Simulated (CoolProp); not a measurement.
A single-stage vapour-compression cycle with the fluid: evaporating at 319.15 K (dew point), condensing at 367.15 K (bubble point), superheat 8 K, subcooling 2 K, compressor efficiency 0.7, no pressure losses. The same conditions are run with several fluids, on thermodynamics alone (safety and materials aside).

Computed with CoolProp (reference Helmholtz-energy equation of state of each fluid (R1234ze(E): Thol 2016; R236EA: Rui 2013; benzene: Thol 2012; R152A: Outcalt 1996; R245fa: Akasaka 2015)).

### Question
Rank R1234ze(E), R236EA, benzene, R152A, R245fa by cooling COP, highest first.

### Answer
benzene (4.11), R245fa (3.53), R236EA (3.28), R152A (3.18), R1234ze(E) (2.86)

```csv
fluid,pressure ratio,discharge temperature (K),refrigerating effect (kJ/kg),volumetric capacity (kJ/m³)
R1234ze(E),2.99,380.0,83.3,3800
R236EA,3.41,370.6,88.6,2240
benzene,4.92,393.9,342,308
R152A,2.93,393.6,164,5190
R245fa,3.63,374.6,120,1950
```
